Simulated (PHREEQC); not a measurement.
Ca(OH)2 is added in steps, without added water, to 1 kg of water holding 0.0024 mol/kgw NH3 and 0.00018 mol/kgw K2SiO3, at 20 °C. Oxygen alone is held at its pressure in air (log pO2 = -0.68). The system is closed to CO2. The run lets Portlandite, Chalcedony precipitate or redissolve, and no other solid.

Base run: PHREEQC, ion-association model, wateq4f.dat. Each further column changes one thing. The table gives H4SiO4 (mol/kgw).

```tsv
Ca(OH)2 added (mol)	base	NH3 from 0.0024 to 0.0012 mol/kgw	K2SiO3 from 0.00018 to 9e-05 mol/kgw	temperature from 20 to 80 °C	no solid may form
0	2.57e-5	2.95e-5	1.57e-5	9.42e-5	2.57e-5
0.0003313	1.04e-5	1.06e-5	5.73e-6	5.51e-5	1.04e-5
0.0009938	4.42e-6	4.44e-6	2.30e-6	2.83e-5	4.42e-6
0.001325	3.42e-6	3.43e-6	1.77e-6	2.27e-5	3.42e-6
0.001656	2.79e-6	2.79e-6	1.43e-6	1.88e-5	2.79e-6
0.002319	2.03e-6	2.03e-6	1.03e-6	1.40e-5	2.03e-6
0.00265	1.78e-6	1.79e-6	9.07e-7	1.24e-5	1.78e-6
0.002981	1.59e-6	1.59e-6	8.08e-7	1.11e-5	1.59e-6
0.003644	1.31e-6	1.31e-6	6.62e-7	9.23e-6	1.31e-6
0.003975	1.20e-6	1.20e-6	6.06e-7	8.49e-6	1.20e-6
0.004306	1.11e-6	1.11e-6	5.59e-7	7.85e-6	1.11e-6
0.004969	9.59e-7	9.59e-7	4.84e-7	6.82e-6	9.59e-7
0.0053	8.98e-7	8.98e-7	4.53e-7	6.40e-6	8.98e-7
```

 Away from 25 °C the constants follow the database's enthalpies or fits; those with neither stay at their 25 °C values.
